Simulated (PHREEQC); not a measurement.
Predominance of As at 25 °C: total As 3e-05 mol/kgw, F 0.00024, Cl 0.0038, in an inert sodium salt; pH is set by adding NaOH or an inert acid, and the ionic strength runs from 0.11 to 0.26 mol/kgw over the map. No CO2 enters from the air. The second axis is pe, inside the stability field of water, with full redox equilibrium. Solids allowed: Arsenolite, As_native. Others were left out.  Each point names the form that holds most of the As.

All values are PHREEQC results (ion-association model, wateq4f.dat), not measurements.

**Question.** Which form predominates at each of these points? (1) pH 13, pe 2 (Eh 0.12 V); (2) pH 1, pe 18 (Eh 1.06 V); (3) pH 1, pe 0 (Eh 0.00 V); (4) pH 13, pe 1 (Eh 0.06 V); (5) pH 8, pe 7 (Eh 0.41 V); (6) pH 10, pe -1 (Eh -0.06 V); (7) pH 6, pe 0 (Eh 0.00 V).

**Answer.** (1) AsO4-3; (2) H3AsO4 (aq); (3) As_native (solid); (4) AsO4-3; (5) HAsO4-2; (6) HAsO4-2; (7) H3AsO3 (aq).

Phases and species missing from the database can't appear, and slow reactions may keep a real system off this map.  Bromine and chlorine redox is not in the database.
